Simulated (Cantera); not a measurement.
## Equilibrium for titanium nitride, carbide and oxide coatings: Ti(NMe2)4 + O2 + CH4

A closed system holds: 1 mol Ti(NMe2)4, a varied amount of O2, 0.13 mol CH4, at 0.133 bar.

Equilibrium computed with Cantera from the NASA thermochemical tables; the gas is ideal and each condensed phase is pure. Candidate condensed phases: C, C6H6, C7H8, C8H18, H2O, Ti, TiC, TiN, TiO, TiO2, Ti2O3, Ti3O5, Ti4O7; 139 gas species. The feed counts by its element totals alone. Mutual solubility and eutectic melting of coexisting phases are not modelled. TiN, TiC: taken at fixed stoichiometry. Condensed phases not in the tables: Magnéli phases beyond Ti4O7, solid solutions among these carbides, nitrides and lower oxides. Rates play no part.

Stable condensed phases:

```
T in K \ n(O2) in mol
         0.37 0.58  0.9  1.4  2.2  3.4  5.3
   1998     A    A    A    A    A    A    B
   1898     A    A    A    A    A    A    C
   1798     A    A    A    A    A    A    B
   1698     A    A    A    A    A    A    B
   1598     A    A    A    A    A    A    D
   1498     E    E    E    E    E    E    D
   1398     E    E    E    E    E    E    D
   1298     E    E    E    E    E    F    D
   1198     E    G    G    G    H    H    D
```

A: C + TiC; B: Ti4O7; C: Ti3O5; D: TiO2; E: C + TiN; F: C + TiN + Ti3O5; G: C + TiN + Ti4O7; H: C + Ti4O7.
